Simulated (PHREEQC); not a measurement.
0.062 mol of Quartz (SiO2) reacts with 1 kg of water holding 0.015 mol NaCl at 25 °C by the database's rate law, with 0.38 m² per mol, salt factor 24. O2 is buffered at 0.21 atm. CO2 from the air is kept out. No other solid was allowed to form.

The numbers come from PHREEQC with the ion-association model, phreeqc.dat.

| time (s) | dissolved Si (mol/kgw) | SI of Quartz |
|---|---|---|
| 2000 | 2.30e-11 | -6.66 |
| 3170 | 3.64e-11 | -6.46 |
| 5020 | 5.77e-11 | -6.26 |
| 7960 | 9.15e-11 | -6.06 |
| 12600 | 1.45e-10 | -5.86 |
| 20000 | 2.30e-10 | -5.66 |
| 31700 | 3.64e-10 | -5.46 |
| 50200 | 5.77e-10 | -5.26 |
| 79600 | 9.15e-10 | -5.06 |
| 126000 | 1.45e-9 | -4.86 |
| 200000 | 2.30e-9 | -4.66 |
| 317000 | 3.64e-9 | -4.46 |
| 502000 | 5.77e-9 | -4.26 |
| 796000 | 9.15e-9 | -4.06 |
| 1260000 | 1.45e-8 | -3.86 |
| 2000000 | 2.30e-8 | -3.66 |
